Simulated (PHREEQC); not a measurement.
**Spent oxide etchant**

Make-up at 25 °C: 13 mmol/kgw NH4HF2, 18 mmol/kgw (NH4)2SiF6, 11 mmol/kgw H3PO4 and 0.062 mmol/kgw HCl. Closed to the air; pH follows from the charge balance.

The numbers come from PHREEQC with the ion-association model, phreeqc.dat.

Each row changes one thing in this solution. Precipitation was switched off in this run.

```csv
case,pH,ionic strength (mol/kgw),HF (mol/kgw),F- (mol/kgw),HF2- (mol/kgw),NH3 (mol/kgw),SI of Quartz (SiO2)
as made,2.63,0.0698,0.0184,0.00668,0.000470,9.00e-9,-4.15
NH4HF2 from 0.013 to 0.026 mol/kgw,2.78,0.0820,0.0313,0.0167,0.00200,1.61e-8,-5.88
H3PO4 left out,3.12,0.0679,0.0116,0.0132,0.000588,2.85e-8,-3.94
temperature from 25 to 75 °C,2.90,0.0685,0.0200,0.00521,0.000452,3.31e-7,-1.31
H3PO4 replaced by Na3PO4 at the same molality,5.15,0.0975,0.000306,0.0388,4.56e-5,2.89e-6,+1.35
diluted 100-fold with water,3.37,0.000932,0.000504,0.000818,1.58e-6,6.34e-10,+0.23
0.00025 mol/kgw Na2CO3 added,2.65,0.0702,0.0181,0.00693,0.000481,9.46e-9,-4.15
```

Species that the database lacks are ignored. Some of these states are supersaturated (in SiO2(a), Quartz (slow to form), for instance). Constants without temperature data keep their 25 °C values here. SiF6-2 is the database's only silicon fluoride.
